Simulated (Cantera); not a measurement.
Source: NASA polynomial tables (part measured, part estimated), evaluated in Cantera. Values are per mole of reaction as written; species without (g) are pure solids or liquids, kept so even where they would boil at 1 bar.

4 Cr2N + O2(g) ⇌ 2 N2O(g) + 8 Cr

```csv
T (K),ΔH° (kJ),ΔS° (J/K),ΔG° (kJ),log10 K
1275,635.0,117.9,484.7,-19.86
1300,634.5,117.5,481.8,-19.36
1325,634.1,117.1,478.9,-18.88
1350,633.7,116.8,475.9,-18.41
1375,?,?,?,?
1400,?,?,?,?
1425,?,?,?,?
1450,632.4,115.9,464.3,-16.73
1475,?,?,?,?
1500,632.0,115.7,458.5,-15.97
```

Fill in the missing entries.


- 1375, ΔH° (kJ): 633.3
- 1375, ΔS° (J/K): 116.5
- 1375, ΔG° (kJ): 473.0
- 1375, log10 K: -17.97
- 1400, ΔH° (kJ): 632.9
- 1400, ΔS° (J/K): 116.3
- 1400, ΔG° (kJ): 470.1
- 1400, log10 K: -17.54
- 1425, ΔH° (kJ): 632.6
- 1425, ΔS° (J/K): 116.1
- 1425, ΔG° (kJ): 467.2
- 1425, log10 K: -17.13
- 1475, ΔH° (kJ): 632.2
- 1475, ΔS° (J/K): 115.8
- 1475, ΔG° (kJ): 461.4
- 1475, log10 K: -16.34
